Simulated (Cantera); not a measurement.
Source: NASA polynomial tables (part measured, part estimated), evaluated in Cantera. Values are per mole of reaction as written; species without (g) are pure solids or liquids, kept so even where they would boil at 1 bar. TiC: taken at fixed stoichiometry.

4 Ti + 3 CCl4(g) = 4 TiCl3 + 3 C

```json
[
 {"T (K)": "300", "ΔH° (kJ)": "…", "ΔS° (J/K)": "…", "ΔG° (kJ)": "…", "log10 K": "…"},
 {"T (K)": "373", "ΔH° (kJ)": "-2595.3", "ΔS° (J/K)": "-463.9", "ΔG° (kJ)": "-2422.3", "log10 K": "339.20"},
 {"T (K)": "423", "ΔH° (kJ)": "…", "ΔS° (J/K)": "…", "ΔG° (kJ)": "…", "log10 K": "…"},
 {"T (K)": "473", "ΔH° (kJ)": "-2590.3", "ΔS° (J/K)": "-452.1", "ΔG° (kJ)": "-2376.5", "log10 K": "262.44"},
 {"T (K)": "523", "ΔH° (kJ)": "-2588.0", "ΔS° (J/K)": "-447.4", "ΔG° (kJ)": "-2354.0", "log10 K": "235.10"},
 {"T (K)": "573", "ΔH° (kJ)": "…", "ΔS° (J/K)": "…", "ΔG° (kJ)": "…", "log10 K": "…"},
 {"T (K)": "623", "ΔH° (kJ)": "-2583.5", "ΔS° (J/K)": "-439.5", "ΔG° (kJ)": "-2309.7", "log10 K": "193.65"},
 {"T (K)": "673", "ΔH° (kJ)": "-2581.2", "ΔS° (J/K)": "-436.0", "ΔG° (kJ)": "-2287.8", "log10 K": "177.56"},
 {"T (K)": "723", "ΔH° (kJ)": "-2578.9", "ΔS° (J/K)": "-432.7", "ΔG° (kJ)": "-2266.1", "log10 K": "163.71"},
 {"T (K)": "773", "ΔH° (kJ)": "…", "ΔS° (J/K)": "…", "ΔG° (kJ)": "…", "log10 K": "…"}
]
```

### Question
Some entries are withheld; supply them.

### Answer

- 300, ΔH° (kJ): -2599.5
- 300, ΔS° (J/K): -476.6
- 300, ΔG° (kJ): -2456.6
- 300, log10 K: 427.72
- 423, ΔH° (kJ): -2592.7
- 423, ΔS° (J/K): -457.5
- 423, ΔG° (kJ): -2399.2
- 423, log10 K: 296.27
- 573, ΔH° (kJ): -2585.7
- 573, ΔS° (J/K): -443.3
- 573, ΔG° (kJ): -2331.8
- 573, log10 K: 212.56
- 773, ΔH° (kJ): -2576.6
- 773, ΔS° (J/K): -429.6
- 773, ΔG° (kJ): -2244.5
- 773, log10 K: 151.67
